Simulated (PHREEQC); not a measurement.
Part of a PHREEQC output (ion-association model, wateq4f.dat) (species under 1e-09 mol/kgw left out):

```
Initial solution 1.

-----------------------------Solution composition------------------------------

	Elements           Molality       Moles

	Cl                1.800e-01   1.800e-01
	F                 2.080e-03   2.080e-03
	K                 1.800e-04   1.800e-04

----------------------------Description of solution----------------------------

                                       pH  =   0.840      Charge balance
                                       pe  =   4.000
                        Activity of water  =   0.994
                 Ionic strength (mol/kgw)  =   1.800e-01
                       Mass of water (kg)  =   1.000e+00
                 Total alkalinity (eq/kg)  =  -1.819e-01
                       Temperature (°C)  =  13.00
                  Electrical balance (eq)  =  -1.042e-17
 Percent error, 100*(Cat-|An|)/(Cat+|An|)  =  -0.00
                               Iterations  =  10
                                  Total H  = 1.111943e+02
                                  Total O  = 5.550622e+01

----------------------------Distribution of species----------------------------

                                               Log       Log       Log    mole V
   Species          Molality    Activity  Molality  Activity     Gamma  cm³/mol

   H+              1.798e-01   1.447e-01    -0.745    -0.840    -0.094      0.00
   H2O             5.551e+01   9.938e-01     1.744    -0.003     0.000     18.03
Cl            1.800e-01
   Cl-             1.800e-01   1.303e-01    -0.745    -0.885    -0.140     (0)
F             2.080e-03
   HF              2.029e-03   2.115e-03    -2.693    -2.675     0.018     (0)
   H2F2            1.703e-05   1.776e-05    -4.769    -4.751     0.018     (0)
   F-              1.672e-05   1.203e-05    -4.777    -4.920    -0.143     (0)
   HF2-            1.213e-07   8.730e-08    -6.916    -7.059    -0.143     (0)
K             1.800e-04
   K+              1.800e-04   1.303e-04    -3.745    -3.885    -0.140     (0)

------------------------------Saturation indices-------------------------------

  Phase               SI** log IAP   log K(286 K,   1 atm)

  H2(g)            -9.68    -12.78   -3.10  H2
  H2O(g)           -1.84     -0.00    1.83  H2O
  O2(g)           -68.08    -70.87   -2.79  O2

**For a gas, SI = log10(fugacity). Fugacity = pressure * phi / 1 atm.
  For ideal gases, phi = 1.
```

Question: What share of the F does its main species hold, and what mean charge does dissolved F carry?

Answer: HF holds 98 % of the F; over all its species the charge per F is -0.01.

Precipitation was switched off in this run. Complexes and solids missing from the database can't appear. Away from 25 °C the constants follow the database's enthalpies or fits; those with neither stay at their 25 °C values. Rows of some solids may be left out of the saturation table. The pe isn't typed and stays at its default of 4, so the indices of metals, sulfur and redox gases mean little. Solids whose constants lack an enthalpy keep their 25 °C log K in the table.
